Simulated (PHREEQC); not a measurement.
## Copper plating or etch bath (model solution)

A solution holds 0.029 mol Cu(BF4)2, 0.014 mol HCl and 5.9e-05 mol NaCl per kg of water, at 54 °C. Closed to the air; pH follows from the charge balance.

Equilibrium calculation in PHREEQC: ion-association model, wateq4f.dat.

### Question
Give the saturation index SI = log(IAP/K) of Tenorite (CuO), CuF2:2H2O (CuF2:2H2O), Cu(OH)2 (Cu(OH)2), before anything precipitates. Which could form?

### Answer
Tenorite -4.59; CuF2:2H2O -3.70; Cu(OH)2 -5.62. All of them are undersaturated. (pH 2.00.)

Away from 25 °C the constants follow the database's enthalpies or fits; those with neither stay at their 25 °C values. Real BF4- forms and hydrolyses slowly; the run takes it at equilibrium.
